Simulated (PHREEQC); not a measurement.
0.019 mol of Pyrite (FeS2) reacts with 1 kg of water at 25 °C by the database's rate law, with log area 0.3 (m² per mol), exponents 0.67, 0.5 (O2) and -0.11 (H+). O2 is buffered at 0.21 atm. The system is closed to CO2. Solids allowed: Fe(OH)3(a). Others were left out.

Equilibrium calculation in PHREEQC: ion-association model, phreeqc.dat.

```
time (s)    pH  dissolved Fe (mol/kgw)  dissolved S (mol/kgw)  Fe(OH)3(a) (mol)
--------  ----  ----------------------  ---------------------  ----------------
3000      6.59                 6.45e-8                1.31e-7           1.03e-9
4750      6.43                 8.33e-8                2.03e-7           1.82e-8
7540      6.26                 1.13e-7                3.13e-7           4.30e-8
11900     6.08                 1.60e-7                4.77e-7           7.91e-8
18900     5.90                 2.31e-7                7.30e-7           1.34e-7
30000     5.72                 3.41e-7                1.11e-6           2.16e-7
47500     5.54                 5.08e-7                1.69e-6           3.39e-7
119000    5.18                 1.15e-6                3.89e-6           7.99e-7
189000    5.00                 1.75e-6                5.92e-6           1.21e-6
300000    4.82                 2.67e-6                8.99e-6           1.83e-6
475000    4.64                 4.09e-6                1.36e-5           2.72e-6
754000    4.47                 6.35e-6                2.07e-5           4.00e-6
1190000   4.30                 9.88e-6                3.13e-5           5.74e-6
1890000   4.13                 1.57e-5                4.75e-5           8.06e-6
3000000   3.96                 2.52e-5                7.21e-5           1.08e-5
```

Fe(OH)3(a) from the start (pH 6.59).
